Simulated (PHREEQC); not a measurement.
# Alkaline etch or developer (model solution)

Make-up at 25 °C: 0.0088 mol KOH, 1.7e-05 mol CO2 and 0.043 mol (CH3)4NCl per kg of water. Closed to the air; pH follows from the charge balance.

Equilibrium calculation in PHREEQC: ion-association model, wateq4f.dat.

Each row changes one thing in this solution. Precipitation was switched off in this run.

| case | pH | ionic strength (mol/kgw) | CO3-2 (mol/kgw) | HCO3- (mol/kgw) |
|---|---|---|---|---|
| as made | 11.85 | 0.0518 | 1.67e-5 | 2.84e-7 |
| diluted 5-fold with water | 11.20 | 0.0104 | 3.09e-6 | 3.09e-7 |
| KOH from 0.0088 to 0.00088 mol/kgw | … | 0.0439 | 1.44e-5 | 2.58e-6 |
| (CH3)4NCl left out | 11.90 | 0.00882 | 1.67e-5 | 3.37e-7 |
| diluted 100-fold with water | … | 0.000518 | 5.13e-8 | 1.19e-7 |
| 0.0023 mol/kgw HI added | 11.72 | 0.0518 | 1.66e-5 | 3.82e-7 |
| KOH replaced by K2HPO4 at the same molality | 9.14 | 0.0691 | 1.85e-6 | 1.51e-5 |

Q: Some entries are withheld; supply them.

A: 
- KOH from 0.0088 to 0.00088 mol/kgw, pH: 10.84
- diluted 100-fold with water, pH: 9.93

Complexes and solids missing from the database can't appear. (CH3)4N+ isn't in the database: it is added as a free cation with an ion size of 4 Å.
